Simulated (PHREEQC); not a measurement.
## Reverse-osmosis reject

Synthetic water in mg/kgw, 25 °C, pH 8.16:

```tsv
constituent	mg/kgw
Na	1750
K	70
Ca	194
Mg	476
Cl	4480
S(6) as SO4	95.4
Alkalinity as HCO3	2.47
Sr	4.12
Li	0.691
Ba	2.75
```

Valence states are taken as typed.

Computed with PHREEQC (Pitzer model, pitzer.dat).

| Quantity | Result |
|---|---|
| ionic strength | 0.153 mol/kgw |
| specific conductance | 12800 µS/cm |
| density | 1.002 g/cm³ |
| osmotic coefficient | 0.906 |
| charge-balance error | -0.6 % |

| species | molality | activity | log γ |
|---|---|---|---|
| Cl- | 0.126 | 0.0931 | -0.133 |
| Na+ | 0.0761 | 0.0585 | -0.115 |
| Mg+2 | 0.0196 | 0.00685 | -0.456 |
| Ca+2 | 0.00484 | 0.00163 | -0.473 |
| K+ | 0.00179 | 0.00135 | -0.124 |
| SO4-2 | 0.000993 | 0.000210 | -0.675 |
| Li+ | 9.95e-5 | 7.80e-5 | -0.106 |
| Sr+2 | 4.70e-5 | 1.61e-5 | -0.465 |
| HCO3- | 3.31e-5 | 2.59e-5 | -0.107 |
| Ba+2 | 2.00e-5 | 6.32e-6 | -0.501 |
| OH- | 2.15e-6 | 1.46e-6 | -0.170 |
| MgOH+ | 1.70e-6 | 1.53e-6 | -0.044 |
| MgCO3 | 9.95e-7 | 9.95e-7 | 0.000 |
| CO3-2 | 7.59e-7 | 1.71e-7 | -0.647 |
| CO2 | 3.87e-7 | 3.95e-7 | 0.009 |
| H+ | 8.71e-9 | 6.92e-9 | -0.100 |

No solid was allowed to form. Examples of supersaturated solids here: Barite. Others may be too.
